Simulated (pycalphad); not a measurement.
CALPHAD calculation (pycalphad, COST 507 light-alloy database (1999)), 1 atm. The data set is of 1999 and partly superseded. Kinetics are ignored, which matters at the lower temperatures.

Molar enthalpy of Hf-1.405B (wt.%) in equilibrium (SER reference):

```tsv
T (°C)	H (kJ/mol)	phases
3127	121.88	liquid
2977	115.64	liquid
2827	109.40	liquid
2677	103.16	liquid
2527	96.92	liquid
2377	90.68	liquid
2227	84.44	liquid
2077	78.21	liquid
2027	76.14	liquid
1927	66.94	liquid + BM
1877	31.56	bcc + BM
1827	29.74	bcc + BM
1777	24.58	hcp + BM
1627	18.81	hcp + BM
1477	13.24	hcp + BM
1327	7.87	hcp + BM
1177	2.69	hcp + BM
1027	-2.29	hcp + BM
877	-7.08	hcp + BM
727	-11.67	hcp + BM
577	-16.06	hcp + BM
427	-20.26	hcp + BM
277	-24.26	hcp + BM
```

Cooling from 2027 °C to 1877 °C, across the freezing range, releases 44.6 kJ/mol, or 304 J/g. The slope is 41 J/(mol K) in the liquid and 36 J/(mol K) just below the solidus, where it includes any heat of precipitation. Liquidus 2012 °C, solidus 1881 °C. Changes were sought between steps of 50 K, so a narrower field can be missed.

Database names, with the compositions (at.%) that they take in these runs: BM: Hf 50 B 50.
